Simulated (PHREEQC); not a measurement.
PHREEQC input (ion-association model, phreeqc.dat):

```
SOLUTION 1
  temp 25
  units mmol/kgw
  pH 7 charge
  F 17.1
  Si 2.4
END
```

Output:

```
Initial solution 1.

-----------------------------Solution composition------------------------------

	Elements           Molality       Moles

	F                 1.710e-02   1.710e-02
	Si                2.400e-03   2.400e-03

----------------------------Description of solution----------------------------

                                       pH  =   2.340      Charge balance
                                       pe  =   4.000
    Specific Conductance (µS/cm,  25°C)  = 1656
                        Density (g/cm³)  =   0.99731
                               Volume (L)  =   1.00311
                        Activity of water  =   1.000
                 Ionic strength (mol/kgw)  =   7.166e-03
                       Mass of water (kg)  =   1.000e+00
                 Total alkalinity (eq/kg)  =  -1.710e-02
                       Temperature (°C)  =  25.00
                  Electrical balance (eq)  =  -7.823e-15
 Percent error, 100*(Cat-|An|)/(Cat+|An|)  =  -0.00
                               Iterations  =   8
                                  Total H  = 1.110214e+02
                                  Total O  = 5.550697e+01

----------------------------Distribution of species----------------------------

                                               Log       Log       Log    mole V
   Species          Molality    Activity  Molality  Activity     Gamma  cm³/mol

   H+              4.955e-03   4.576e-03    -2.305    -2.340    -0.035      0.00
   OH-             2.421e-12   2.211e-12   -11.616   -11.655    -0.039     -4.05
   H2O             5.551e+01   9.998e-01     1.744    -0.000     0.000     18.07
F             1.710e-02
   HF              3.296e-03   3.301e-03    -2.482    -2.481     0.001     12.50
   SiF6-2          2.211e-03   1.559e-03    -2.655    -2.807    -0.152     42.77
   F-              5.266e-04   4.810e-04    -3.279    -3.318    -0.039     -1.27
   HF2-            6.660e-06   6.092e-06    -5.177    -5.215    -0.039     22.11
H(0)          2.960e-16
   H2              1.480e-16   1.482e-16   -15.830   -15.829     0.001     28.61
O(0)          0.000e+00
   O2              0.000e+00   0.000e+00   -60.723   -60.722     0.001     30.40
Si            2.400e-03
   SiF6-2          2.211e-03   1.559e-03    -2.655    -2.807    -0.152     42.77
   H4SiO4          1.893e-04   1.896e-04    -3.723    -3.722     0.001     52.08
   H3SiO4-         6.680e-12   6.108e-12   -11.175   -11.214    -0.039     28.02
   H2SiO4-2        1.283e-22   9.080e-23   -21.892   -22.042    -0.150     (0)

------------------------------Saturation indices-------------------------------

  Phase               SI** log IAP   log K(298 K,   1 atm)

  Chalcedony       -0.17     -3.72   -3.55  SiO2
  H2(g)           -12.73    -15.83   -3.10  H2
  H2O(g)           -1.50     -0.00    1.50  H2O
  O2(g)           -57.83    -60.72   -2.89  O2
  Quartz            0.26     -3.72   -3.98  SiO2
  SiO2(a)          -1.01     -3.72   -2.71  SiO2

**For a gas, SI = log10(fugacity). Fugacity = pressure * phi / 1 atm.
  For ideal gases, phi = 1.
```

This is a speciation only: nothing precipitates in the calculation. Examples of supersaturated solids here: Quartz (slow to form). Others may be too. SiF6-2 is the database's only silicon fluoride. Rows of some solids may be left out of the saturation table. The pe isn't typed and stays at its default of 4, so the indices of metals, sulfur and redox gases mean little. The printed conductance leaves out ions that have no diffusion coefficient in the database.
